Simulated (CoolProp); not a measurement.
The fluid at 298.15 K and 0.00428 MPa is compressed adiabatically to 0.0202 MPa with isentropic efficiency 0.9. The same conditions are run with several fluids, on thermodynamics alone (safety and materials aside).

Model: reference Helmholtz-energy equation of state of each fluid (acetone: Lemmon 2006; propylene: Lemmon 2013; normal hydrogen: Leachman 2009; isohexane: Lemmon 2006; 1,2-dichloroethane: Thol 2015), in CoolProp.

```csv
fluid,work (kJ/kg),final temperature (K),final density (kg/m³)
acetone,79.7,356.9,0.398
propylene,112,365.8,?
normal hydrogen,2670,482.9,0.0101
isohexane,?,328.5,0.644
"1,2-dichloroethane",?,?,0.685
```

**Question.** Some entries are withheld; supply them.

**Answer.** 
- propylene, final density (kg/m³): 0.280
- isohexane, work (kJ/kg): 51.6
- 1,2-dichloroethane, work (kJ/kg): 46.5
- 1,2-dichloroethane, final temperature (K): 353.2
